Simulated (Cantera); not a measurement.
Input: 1 mol CCl4, 0.022 mol HCl, 0.69 mol H2, held at 2200 °C and 10.0 mbar.

Cantera equilibrium calculation (NASA polynomials, part measured and part estimated; ideal gas, pure solids and liquids). Candidate condensed phases: C, C6H6, C7H8, C8H18; 91 gas species. Kinetics and transport are ignored.

Base state: Cl 0.664, HCl 0.313, H 0.0166, H2 0.00555, Cl2 0.000430, C2H2 (acetylene) 5.36e-5, C2HCl 3.31e-5, C3 3.26e-5 (mole fractions); condensed: C(graphite).

What changes in the equilibrium state with this change: pressure from 10.0 mbar to 1.00 bar?


```csv
species,before,after
Cl,0.664,0.603
HCl,0.313,0.361
Cl2,0.000430,0.0355
H,0.0166,0.000211
C3,3.26e-5,3.26e-7
C,1.15e-5,1.15e-7
C2Cl2,3.20e-6,0.000264
"C(graphite), mol",0.999,0.997
```

What changes in the equilibrium state with this change: temperature from 2200 °C to 2975 °C?


```
species            before     after
----------------  -------  --------
Cl                  0.664     0.684
H                  0.0166     0.214
C3                3.26e-5    0.0429
HCl                 0.313    0.0213
C                 1.15e-5    0.0221
C4                1.81e-8  0.000138
C5                8.62e-8  0.000384
C2                2.99e-6   0.00927
C(graphite), mol    0.999         0
```
The tables' values for CCl are old estimates; treat these amounts as uncertain.
